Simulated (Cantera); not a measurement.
Predominance diagram of Cu at 877 °C against the partial pressures of O2 and H2O (log10, bar). Cantera with NASA thermochemical tables; ideal gases at 1 bar, condensed phases pure. Candidates: Cu(s), CuO(s), Cu(OH)2(s), Cu2O(s). Only these pure phases compete in this equilibrium. 

```
log p(H2O) \ log p(O2)
        columns: -30, -28.5, -27, -25.5, -24, -22.5, -21, -19.5, -18, -16.5, -15, -13.5, -12, -10.5, -9, -7.5, -6, -4.5, -3, -1.5, 0
      0  A A A A A A A A B B B B B B B C C C C D D
   -2.4  A A A A A B B B B B B B B B B C C C C D D
   -4.8  A A B B B B B B B B B B B B B C C C C D D
   -7.1  B B B B B B B B B B B B B B B C C C C D D
   -9.5  B B B B B B B B B B B B B B B C C C C D D
  -11.9  B B B B B B B B B B B B B B B C C C C D D
  -14.2  B B B B B B B B B B B B B B B C C C C D D
  -16.6  B B B B B B B B B B B B B B B C C C C D D
    -19  B B B B B B B B B B B B B B B C C C C D D
```

A: out of reach (another gas would pass 10 bar, or a non-metal would condense); B: Cu(s); C: Cu2O(s); D: CuO(s).
